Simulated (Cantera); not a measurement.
# Silicon carbide growth: SiCl4 + C2H4 + H2

Feed: 1 mol SiCl4, a varied amount of C2H4, 7 mol H2, held at 750 Torr.

Equilibrium computed with Cantera from the NASA thermochemical tables; the gas is ideal and each condensed phase is pure. Candidate condensed phases: C, C6H6, C7H8, C8H18, Si, SiC; 109 gas species. The tables' values for SiCl3 are old estimates. Rates play no part.

Stable condensed phases:

```
T in K \ n(C2H4) in mol
         0.13 0.25 0.37 0.49 0.61 0.73 0.85 0.97  1.1  1.2  1.3  1.5
   2525     A    A    B    B    B    B    B    B    B    B    B    B
   2425     A    A    B    B    B    B    B    B    B    B    B    B
   2325     A    A    B    B    B    B    B    B    B    B    B    B
   2225     A    A    B    B    B    B    B    B    B    B    B    B
   2125     A    A    B    B    B    B    B    B    B    B    B    B
   2025     A    A    B    B    B    B    B    B    B    B    B    B
   1925     A    A    A    B    B    B    B    B    B    B    B    B
   1825     A    A    A    B    B    B    B    B    B    B    B    B
   1725     A    A    A    B    B    B    B    B    B    B    B    B
   1625     A    A    A    B    B    B    B    B    B    B    B    B
   1525     A    A    A    B    B    B    B    B    B    B    B    B
   1425     A    A    B    B    B    B    B    B    B    B    B    B
   1325     A    A    B    B    B    B    B    B    B    B    B    B
   1225     A    B    B    B    B    B    B    B    B    B    B    B
```

A: SiC; B: C + SiC.
